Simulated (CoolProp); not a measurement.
The fluid at 293.15 K and 18.7 MPa (liquid) is heated at constant pressure to 443.6 K. The same conditions are run with several fluids, on thermodynamics alone (safety and materials aside).

The numbers come from the reference Helmholtz-energy equation of state of each fluid (hexamethyldisiloxane (MM): Thol 2016; hydrogen chloride: Thol 2018; water: Wagner 2002; R1123: Akasaka 2020; benzene: Thol 2012) in CoolProp.

```tsv
fluid	heat (kJ/kg)	final phase	final density (kg/m³)
hexamethyldisiloxane (MM)	307	liquid	655
hydrogen chloride	355	supercritical	251
water	630	liquid	908
R1123	231	supercritical	569
benzene	289	liquid	742
```
